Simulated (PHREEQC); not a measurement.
PHREEQC input (ion-association model, phreeqc.dat):

```
SOLUTION_MASTER_SPECIES
  Tma  Tma+  0  Tma  74.145  # tetramethylammonium, taken as a free cation
SOLUTION_SPECIES
  Tma+ = Tma+
    -log_k 0
    -gamma 4.0 0
SOLUTION 1
  temp 25
  units mol/kgw
  pH 7 charge
  F 0.0198
  Tma 0.0048
  Cl 0.19
END
```

Output:

```
Initial solution 1.

-----------------------------Solution composition------------------------------

	Elements           Molality       Moles

	Cl                1.900e-01   1.900e-01
	F                 1.980e-02   1.980e-02
	Tma               4.800e-03   4.800e-03

----------------------------Description of solution----------------------------

                                       pH  =   0.829      Charge balance
                                       pe  =   4.000
    Specific Conductance (µS/cm,  25°C)  = 62808
                        Density (g/cm³)  =   1.00095
                               Volume (L)  =   1.00672
                        Activity of water  =   0.993
                 Ionic strength (mol/kgw)  =   1.901e-01
                       Mass of water (kg)  =   1.000e+00
                 Total alkalinity (eq/kg)  =  -2.050e-01
                       Temperature (°C)  =  25.00
                  Electrical balance (eq)  =   6.852e-17
 Percent error, 100*(Cat-|An|)/(Cat+|An|)  =   0.00
                               Iterations  =  10
                                  Total H  = 1.112174e+02
                                  Total O  = 5.550622e+01

----------------------------Distribution of species----------------------------

                                               Log       Log       Log    mole V
   Species          Molality    Activity  Molality  Activity     Gamma  cm³/mol

   H+              1.853e-01   1.482e-01    -0.732    -0.829    -0.097      0.00
   OH-             9.541e-14   6.784e-14   -13.020   -13.169    -0.148     -3.52
   H2O             5.551e+01   9.932e-01     1.744    -0.003     0.000     18.07
Cl            1.900e-01
   Cl-             1.900e-01   1.367e-01    -0.721    -0.864    -0.143     18.45
F             1.980e-02
   HF              1.965e-02   2.053e-02    -1.707    -1.688     0.019     12.50
   F-              1.299e-04   9.238e-05    -3.886    -4.034    -0.148     -0.93
   HF2-            9.721e-06   7.277e-06    -5.012    -5.138    -0.126     22.44
H(0)          2.976e-13
   H2              1.488e-13   1.555e-13   -12.827   -12.808     0.019     28.61
O(0)          0.000e+00
   O2              0.000e+00   0.000e+00   -66.788   -66.769     0.019     30.40
Tma           4.800e-03
   Tma+            4.800e-03   3.466e-03    -2.319    -2.460    -0.141     (0)

------------------------------Saturation indices-------------------------------

  Phase               SI** log IAP   log K(298 K,   1 atm)

  H2(g)            -9.71    -12.81   -3.10  H2
  H2O(g)           -1.51     -0.00    1.50  H2O
  O2(g)           -63.88    -66.77   -2.89  O2

**For a gas, SI = log10(fugacity). Fugacity = pressure * phi / 1 atm.
  For ideal gases, phi = 1.
```

Precipitation was switched off in this run. (CH3)4N+ isn't in the database: it is added as a free cation with an ion size of 4 Å. Rows of some solids may be left out of the saturation table. The pe isn't typed and stays at its default of 4, so the indices of metals, sulfur and redox gases mean little.
